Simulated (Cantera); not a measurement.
## Aluminium nitride and oxide growth: Al(CH3)3 + H2O + N2

Charge: 1 mol Al(CH3)3, a varied amount of H2O, 6.2 mol N2, held at 1.28 Torr.

Method: chemical equilibrium by Gibbs-energy minimisation in Cantera with the NASA 1993 tables (ideal gas, pure condensed phases). Candidate condensed phases: Al, AlN, Al2O3, C, C6H6, C7H8, C8H18, H2O; 148 gas species. The feed counts by its element totals alone. Mutual solubility and eutectic melting of coexisting phases are not modelled. Condensed phases not in the tables: aluminium oxynitride. Rates play no part.

Q: Map the stable condensed phases over T = 750, 850, 950, 1050, 1150, 1250, 1350, 1450, 1550, 1650, 1750, 1850, 1950 °C and n(H2O) in mol = 2.9, 4.2, 5.5, 6.8, 8.1, 9.4, 11, 12, 13, 15, 16, 17.

A: 
```
T in °C \ n(H2O) in mol
         2.9 4.2 5.5 6.8 8.1 9.4  11  12  13  15  16  17
   1950    A   B   B   B   B   B   B   B   B   B   B   B
   1850    A   B   B   B   B   B   B   B   B   B   B   B
   1750    A   B   B   B   B   B   B   B   B   B   B   B
   1650    C   B   B   B   B   B   B   B   B   B   B   B
   1550    D   B   B   B   B   B   B   B   B   B   B   B
   1450    D   E   B   B   B   B   B   B   B   B   B   B
   1350    D   E   B   B   B   B   B   B   B   B   B   B
   1250    D   E   B   B   B   B   B   B   B   B   B   B
   1150    D   E   B   B   B   B   B   B   B   B   B   B
   1050    F   F   B   B   B   B   B   B   B   B   B   B
    950    F   F   B   B   B   B   B   B   B   B   B   B
    850    F   F   B   B   B   B   B   B   B   B   B   B
    750    F   F   B   B   B   B   B   B   B   B   B   B
```
A: gas only; B: Al2O3; C: C; D: AlN + C; E: AlN + Al2O3; F: Al2O3 + C.
